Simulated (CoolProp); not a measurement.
The fluid at 293.15 K and 0.0905 MPa is throttled through a valve to 0.0386 MPa with no heat exchange. The same conditions are run with several fluids, on thermodynamics alone (safety and materials aside).

Computed with CoolProp (reference Helmholtz-energy equation of state of each fluid (R507A: Lemmon 2003; R1234yf: Lemmon 2022; sulfur dioxide: Gao 2016; R410A: Lemmon 2003; R1336mzz(E): Akasaka 2023)). Blends and air are pseudo-pure fits.

```json
[
 {"fluid": "R507A", "temperature change (K)": "-0.9", "final density (kg/m³)": "?"},
 {"fluid": "R1234yf", "temperature change (K)": "?", "final density (kg/m³)": "?"},
 {"fluid": "sulfur dioxide", "temperature change (K)": "-2.1", "final density (kg/m³)": "1.03"},
 {"fluid": "R410A", "temperature change (K)": "-1.1", "final density (kg/m³)": "?"},
 {"fluid": "R1336mzz(E)", "temperature change (K)": "?", "final density (kg/m³)": "2.65"}
]
```

Problem. Some entries are withheld; supply them.

Solution. 
- R507A, final density (kg/m³): 1.58
- R1234yf, temperature change (K): -1.0
- R1234yf, final density (kg/m³): 1.83
- R410A, final density (kg/m³): 1.16
- R1336mzz(E), temperature change (K): -1.4
